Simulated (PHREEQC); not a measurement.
Solution (68 °C): 15 mmol/kgw Ba(NO3)2, 15 mmol/kgw HNO3 and 0.13 mmol/kgw Fe2(SO4)3. Closed to the air; pH follows from the charge balance.

The numbers come from PHREEQC with the ion-association model, wateq4f.dat.

Precipitation was switched off in this run.

Question: Estimate the pH.

Answer: pH 1.90.

Question: In which forms is Fe present?

Answer: FeOH+2 62 %, Fe+3 27 %, FeSO4+ 6.3 %, Fe(OH)2+ 3.4 %, Fe2(OH)2+4 0.7 %, FeHSO4+2 0.5 % of the Fe.

Saturation is exceeded, for instance for Barite, Hematite (slow to form); the values hold only as long as no solid forms. At this temperature some constants are extrapolated from 25 °C, and those without enthalpy data are left unchanged.
